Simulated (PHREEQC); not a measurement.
3.1 g of hydrous ferric oxide (600 m²/g; 0.2 weak and 0.005 strong sites per Fe, Dzombak-Morel constants, diffuse double layer) in 1 kg of water with 0.005 mol/kgw of an inert sodium salt and 0.00017 mol NaAsO2 and 0.00016 mol ZnCl2, at 25 °C; the pH is set by adding NaOH or the inert anion's acid. The system is closed to oxygen. CO2 from the air is kept out. Nothing may precipitate in this run.

Base run: PHREEQC, ion-association model, wateq4f.dat. Each further column changes one thing. The table gives As sorbed (%).

| pH | base | no electrostatic term (-no_edl) | background salt from 0.005 to 0.0005 mol/kgw | oxide from 3.1 to 16 g/kgw | 0.0044 mol/kgw Na2HAsO4 added |
|---|---|---|---|---|---|
| 4 | 99.9 | 47.6 | 99.9 | 100.0 | 93.3 |
| 4.5 | 99.9 | 74.0 | 99.9 | 100.0 | 94.8 |
| 5 | 99.9 | 90.0 | 99.9 | 100.0 | 95.3 |
| 6 | 99.9 | 98.8 | 99.9 | 100.0 | 92.8 |
| 6.5 | 99.9 | 99.6 | 99.9 | 100.0 | 85.0 |
| 7 | 99.9 | 99.8 | 99.9 | 100.0 | 56.3 |
| 7.5 | 99.9 | 99.9 | 99.9 | 100.0 | 0.0 |
| 8.5 | 99.9 | 99.9 | 99.9 | 100.0 | 0.0 |
| 9 | 99.9 | 99.8 | 99.9 | 100.0 | 0.0 |
| 9.5 | 99.7 | 99.1 | 99.8 | 100.0 | 0.0 |
| 10 | 99.3 | 94.0 | 99.4 | 99.9 | 0.0 |
| 11 | 93.7 | 20.6 | 94.3 | 98.7 | 0.0 |
| 11.5 | 79.9 | 12.3 | 81.7 | 95.0 | 0.0 |
| 12 | 44.6 | 18.1 | 47.3 | 78.4 | 0.0 |

 In at least one series the solution becomes supersaturated in solids that the run did not let form, among them Zn(OH)2-e. The database has no arsenate complexes of Zn.
